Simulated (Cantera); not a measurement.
Input: 1 mol TiN, 0.44 mol O2, 11 mol N2, at 1000 Pa.

Equilibrium computed with Cantera from the NASA thermochemical tables; the gas is ideal and each condensed phase is pure. Candidate condensed phases: Ti, TiN, TiO, TiO2, Ti2O3, Ti3O5, Ti4O7; 12 gas species. Mutual solubility and eutectic melting of coexisting phases are not modelled. TiN: taken at fixed stoichiometry. Condensed phases not in the tables: Magnéli phases beyond Ti4O7. Rates play no part.

x: gas mole fraction; n: condensed amount in mol.

```csv
T (K),x N2,x TiO,x Ti,x TiO2,x NO,x O,n TiN(s),n TiO2(rutile),n Ti4O7(s),n Ti3O5(s),n Ti2O3(s)
700,1.00,<1e-12,<1e-12,<1e-12,<1e-12,<1e-12,0.560,0.440,0,0,0
900,1.00,<1e-12,<1e-12,<1e-12,<1e-12,<1e-12,0.560,0.440,0,0,0
1100,1.00,<1e-12,<1e-12,<1e-12,<1e-12,<1e-12,0.497,0,0.126,0,0
1300,1.00,<1e-12,<1e-12,<1e-12,<1e-12,<1e-12,0.472,0,0,0.176,0
1500,1.00,1.12e-10,<1e-12,?,2.66e-11,<1e-12,0.472,0,0,0.176,0
1700,1.00,5.12e-8,2.91e-10,?,8.58e-10,5.38e-11,0.413,0,0,0,0.293
1900,1.000,6.03e-6,1.05e-7,?,1.28e-8,2.72e-9,0.413,0,0,0,0.293
2100,1.000,0.000277,1.21e-5,?,1.14e-7,6.49e-8,0.412,0,0,0,0.292
```

Q: What belongs in the gaps?

A: 
- 1500, x TiO2: 3.44e-11
- 1700, x TiO2: 7.18e-9
- 1900, x TiO2: 4.39e-7
- 2100, x TiO2: 1.18e-5
